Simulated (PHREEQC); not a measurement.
Part of a PHREEQC output (ion-association model, wateq4f.dat) (species under 1e-09 mol/kgw left out):

```
Initial solution 1.

-----------------------------Solution composition------------------------------

	Elements           Molality       Moles

	F                 2.218e-01   2.218e-01
	N(-3)             3.800e-03   3.800e-03
	S(6)              2.200e-03   2.200e-03
	Si                3.200e-02   3.200e-02

----------------------------Description of solution----------------------------

                                       pH  =   1.279      Charge balance
                                       pe  =   4.000
                        Activity of water  =   0.998
                 Ionic strength (mol/kgw)  =   1.001e-01
                       Mass of water (kg)  =   1.000e+00
                 Total alkalinity (eq/kg)  =  -2.224e-01
                       Temperature (°C)  =  20.00
                  Electrical balance (eq)  =  -2.806e-12
 Percent error, 100*(Cat-|An|)/(Cat+|An|)  =  -0.00
                               Iterations  =  10
                                  Total H  = 1.111220e+02
                                  Total O  = 5.551502e+01

----------------------------Distribution of species----------------------------

                                               Log       Log       Log    mole V
   Species          Molality    Activity  Molality  Activity     Gamma  cm³/mol

   H+              6.360e-02   5.257e-02    -1.197    -1.279    -0.083      0.00
   H2O             5.551e+01   9.978e-01     1.744    -0.001     0.000     18.05
F             2.218e-01
   SiF6-2          3.200e-02   1.212e-02    -1.495    -1.916    -0.421     (0)
   HF              2.520e-02   2.579e-02    -1.599    -1.589     0.010     (0)
   H2F2            2.023e-03   2.071e-03    -2.694    -2.684     0.010     (0)
   F-              4.685e-04   3.575e-04    -3.329    -3.447    -0.117     (0)
   HF2-            4.445e-05   3.392e-05    -4.352    -4.470    -0.117     (0)
N(-3)         3.800e-03
   NH4+            3.788e-03   2.965e-03    -2.422    -2.528    -0.106     (0)
   NH4SO4-         1.243e-05   9.751e-06    -4.906    -5.011    -0.105     (0)
S(6)          2.200e-03
   HSO4-           1.507e-03   1.173e-03    -2.822    -2.931    -0.109     (0)
   SO4-2           6.801e-04   2.553e-04    -3.167    -3.593    -0.425     (0)
   NH4SO4-         1.243e-05   9.751e-06    -4.906    -5.011    -0.105     (0)
Si            3.200e-02
   SiF6-2          3.200e-02   1.212e-02    -1.495    -1.916    -0.421     (0)
   H4SiO4          3.046e-07   3.117e-07    -6.516    -6.506     0.010     (0)

------------------------------Saturation indices-------------------------------

  Phase               SI** log IAP   log K(293 K,   1 atm)

  Chalcedony       -2.89     -6.50   -3.61  SiO2
  Cristobalite     -2.85     -6.50   -3.66  SiO2
  H2(g)           -10.56    -13.69   -3.13  H2
  H2O(g)           -1.64     -0.00    1.64  H2O
  NH3(g)          -12.52    -10.65    1.87  NH3
  O2(g)           -63.80    -66.65   -2.85  O2
  Quartz           -2.45     -6.50   -4.06  SiO2
  Silicagel        -3.43     -6.50   -3.07  SiO2
  SiO2(a)          -3.75     -6.50   -2.75  SiO2

**For a gas, SI = log10(fugacity). Fugacity = pressure * phi / 1 atm.
  For ideal gases, phi = 1.
```

### Question
What share of the S does its main species hold, and what mean charge does dissolved S carry?

### Answer
HSO4- holds 69 % of the S; over all its species the charge per S is -1.31.

No solid was allowed to form. SiF6-2 is the database's only silicon fluoride. Rows of some solids may be left out of the saturation table. The pe isn't typed and stays at its default of 4, so the indices of metals, sulfur and redox gases mean little.
